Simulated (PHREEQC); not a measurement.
K2CO3 is added in steps, without added water, to 1 kg of water holding 0.047 mol Na2HAsO4 and 0.00049 mol NaHCO3, at 5 °C. Oxygen is held at 0.21 atm. No CO2 enters from the air. Only these solids could form: Nahcolite, Natron.

Base run: PHREEQC, ion-association model, wateq4f.dat. Each further column changes one thing. The table gives pH.

```tsv
K2CO3 added (mol)	base	diluted 2-fold with water	temperature from 5 to 70 °C	diluted 100-fold with water	no solid may form
0	9.05	9.13	8.56	9.18	9.05
0.028	10.52	10.77	9.64	11.60	10.52
0.042	10.62	10.85	9.76	…	10.62
0.07	10.74	10.97	9.91	…	10.74
0.084	10.79	11.01	9.97	11.78	10.79
0.112	10.86	11.08	10.07	11.82	10.86
0.126	10.89	11.11	10.11	11.84	10.89
0.154	10.95	11.16	10.18	11.87	10.95
0.168	10.97	11.18	10.21	11.89	10.97
0.196	11.02	11.23	10.27	11.91	11.02
0.21	11.04	11.25	10.29	11.92	11.04
0.238	11.08	11.28	10.34	…	11.08
0.252	11.10	11.30	10.36	11.95	11.10
0.28	11.14	11.34	10.40	11.97	11.14
```

Task: Complete the blanks.

Result: 
- 0.042, diluted 100-fold with water: 11.67
- 0.07, diluted 100-fold with water: 11.75
- 0.238, diluted 100-fold with water: 11.94

The ionic strength passes 0.7 mol/kgw, the rough limit of the ion-association models, in part of: base; diluted 2-fold with water; temperature from 5 to 70 °C; diluted 100-fold with water; no solid may form. At this temperature some constants are extrapolated from 25 °C, and those without enthalpy data are left unchanged.
